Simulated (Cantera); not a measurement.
Input (Python, Cantera):

```python
import numpy as np
import cantera as ct

gas = ct.Solution("gri30.yaml")
gas.TPX = 1175, 39000, {'C3H8': 1, 'O2': 3.12, 'N2': 11.8}
reactor = ct.IdealGasReactor(gas, energy="on", clone=False)
net = ct.ReactorNet([reactor])
net.rtol, net.atol = 1e-08, 1e-16
show = ['C3H8', 'O2', 'H2O2', 'CH2O', 'H2O', 'NO2', 'NO']
times = np.geomspace(7e-06, 2, 16)

steps = ct.SolutionArray(gas, extra=["t"])
rows = []
print(f"{'t/s':>10s}{'T/K':>9s}{'P/Pa':>11s}" + "".join(f"{s:>11s}" for s in show))
for t in times:
    while net.time < t:
        t_next = net.step()
        steps.append(gas.state, t=t_next)
    rows.append([np.interp(t, steps.t, y) for y in (steps.T, steps.P, *steps(*show).X.T)])
    print(f"{t:10.3e}{rows[-1][0]:9.1f}{rows[-1][1]:11.4g}" + "".join(f"{x:11.3e}" for x in rows[-1][2:]))
rate = np.gradient(steps.T, steps.t)
print("integrator steps:", len(steps.t))
if steps.T.max() > steps.T[0] + 200:
    print(f"time of steepest temperature rise: {steps.t[rate.argmax()]:.4e} s")
gas.TPX = 1175, 39000, {'C3H8': 1, 'O2': 3.12, 'N2': 11.8}
gas.equilibrate("UV")
print(f"equilibrium (UV): T = {gas.T:.1f} K  " + "  ".join(f"{s} {gas[s].X[0]:.3e}" for s in show))
```

Result:

```
       t/s      T/K       P/Pa       C3H8         O2       H2O2       CH2O        H2O        NO2         NO
 7.000e-06   1175.0    3.9e+04  6.281e-02  1.960e-01  7.001e-10  1.200e-09  1.030e-08  6.408e-26  1.615e-20
 1.617e-05   1175.0    3.9e+04  6.281e-02  1.960e-01  6.484e-09  8.059e-09  5.375e-08  3.823e-24  9.580e-20
 3.737e-05   1174.9    3.9e+04  6.281e-02  1.960e-01  4.949e-08  6.720e-08  2.247e-07  1.214e-22  3.803e-19
 8.635e-05   1174.9    3.9e+04  6.280e-02  1.960e-01  3.107e-07  6.606e-07  1.153e-06  2.614e-21  1.376e-18
 1.995e-04   1174.7  3.899e+04  6.276e-02  1.959e-01  1.576e-06  6.647e-06  8.708e-06  5.885e-20  7.890e-18
 4.610e-04   1174.5  3.899e+04  6.261e-02  1.959e-01  4.686e-06  4.598e-05  5.683e-05  1.464e-18  8.036e-17
 1.065e-03   1174.5  3.901e+04  6.218e-02  1.957e-01  6.878e-06  1.524e-04  1.932e-04  1.560e-17  3.642e-16
 2.461e-03   1174.9  3.906e+04  6.115e-02  1.952e-01  8.968e-06  4.020e-04  5.396e-04  1.305e-16  1.175e-15
 5.688e-03   1176.7  3.923e+04  5.837e-02  1.937e-01  1.367e-05  1.044e-03  1.578e-03  1.218e-15  4.360e-15
 1.314e-02   1201.6  4.063e+04  4.572e-02  1.847e-01  5.326e-05  3.710e-03  8.042e-03  4.137e-14  8.720e-14
 3.037e-02   2765.3  1.103e+05  1.406e-37  9.875e-04  4.824e-08  3.990e-09  1.237e-01  1.062e-07  2.131e-03
 7.016e-02   2765.3  1.103e+05  1.406e-37  9.875e-04  4.824e-08  3.990e-09  1.237e-01  1.062e-07  2.131e-03
 1.621e-01   2765.3  1.103e+05  1.406e-37  9.875e-04  4.824e-08  3.990e-09  1.237e-01  1.062e-07  2.131e-03
 3.746e-01   2765.3  1.103e+05  1.406e-37  9.875e-04  4.824e-08  3.990e-09  1.237e-01  1.062e-07  2.131e-03
 8.656e-01   2765.3  1.103e+05  1.406e-37  9.875e-04  4.824e-08  3.990e-09  1.237e-01  1.062e-07  2.131e-03
 2.000e+00   2765.3  1.103e+05  1.406e-37  9.875e-04  4.824e-08  3.990e-09  1.237e-01  1.062e-07  2.131e-03
integrator steps: 2110
time of steepest temperature rise: 1.5056e-02 s
equilibrium (UV): T = 2765.3 K  C3H8 2.064e-37  O2 9.875e-04  H2O2 4.824e-08  CH2O 3.990e-09  H2O 1.237e-01  NO2 1.062e-07  NO 2.131e-03
```

Model: GRI-Mech 3.0 (53 species, 325 reactions), integrated in Cantera. GRI-Mech 3.0 was tuned for natural gas; its chemistry of propane as a main component is partial and can be far from experiment.
